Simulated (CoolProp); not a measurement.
The fluid at 285.45 K and 5.08 MPa (liquid) is heated at constant pressure to 387.5 K. The same conditions are run with several fluids, on thermodynamics alone (safety and materials aside).

Computed with CoolProp (reference Helmholtz-energy equation of state of each fluid (CHF3 (R23): Penoncello 2003; tetradecamethylhexasiloxane (MD4M): Thol 2019; cyclohexane: Zhou 2014; n-butane: Bücker 2006; R236EA: Rui 2013)).

```tsv
fluid	heat (kJ/kg)	final phase	final density (kg/m³)
CHF3 (R23)	[?]	[?]	[?]
tetradecamethylhexasiloxane (MD4M)	[?]	liquid	811
cyclohexane	[?]	liquid	[?]
n-butane	270	liquid	462
R236EA	135	liquid	[?]
```

### Question
Fill in the missing entries.

### Answer

- CHF3 (R23), heat (kJ/kg): 221
- CHF3 (R23), final phase: supercritical
- CHF3 (R23), final density (kg/m³): 130
- tetradecamethylhexasiloxane (MD4M), heat (kJ/kg): 183
- cyclohexane, heat (kJ/kg): 207
- cyclohexane, final density (kg/m³): 692
- R236EA, final density (kg/m³): 1110
